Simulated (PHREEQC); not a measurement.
Predominance of Fe at 25 °C: total Fe 2e-06 mol/kgw, in an inert sodium salt; pH is set by adding NaOH or an inert acid, and the ionic strength runs from 0.0010 to 0.32 mol/kgw over the map. No CO2 enters from the air. The second axis is log10 of total P in mol/kgw; Fe is present as Fe(3), under 0.21 atm of O2. The run lets Goethite, Strengite precipitate or redissolve, and no other solid.  Each point names the form that holds most of the Fe.

Computed with PHREEQC (ion-association model, wateq4f.dat).

Problem. At log total P = -1.7, how does the predominant form change with pH (grid from 1 to 9, step 0.67)?

Solution. FeH2PO4+2 at pH 1 to 2.33; Strengite (solid) at pH 3 to 3.67; Goethite (solid) at pH 4.33 to 9.

Problem. At log total P = -7.2, how does the predominant form change with pH (grid from 1 to 9, step 0.67)?

Solution. Fe+3 at pH 1 to 1.67; Goethite (solid) at pH 2.33 to 9.

Phases and species missing from the database can't appear, and slow reactions may keep a real system off this map. H3PO4, which wateq4f.dat lacks, is added to it with the constant of phreeqc.dat.
